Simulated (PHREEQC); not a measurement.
0.1 mol of Hematite (Fe2O3) is brought to equilibrium with 1 kg of water holding 0.0033 mol NaOH, with rising amounts of Li2CO3, at 25 °C. O2 is buffered at 0.21 atm. No CO2 enters from the air. Names ending in (a), (am) or -a are amorphous solids. Solids allowed: Hematite, Fe(OH)3(a). Others were left out.

The numbers come from PHREEQC with the ion-association model, phreeqc.dat.

```csv
Li2CO3 added (mol),pH,dissolved Fe (mol/kgw)
0,11.49,8.12e-13
0.000417,11.48,8.17e-13
0.000833,11.48,8.22e-13
0.00125,11.48,8.26e-13
0.00167,11.48,8.30e-13
0.00208,11.48,8.34e-13
0.0025,11.48,8.38e-13
0.00292,11.48,8.42e-13
0.00333,11.48,8.46e-13
0.00375,11.48,8.50e-13
0.00417,11.48,8.53e-13
0.00458,11.48,8.57e-13
0.005,11.48,8.60e-13
```
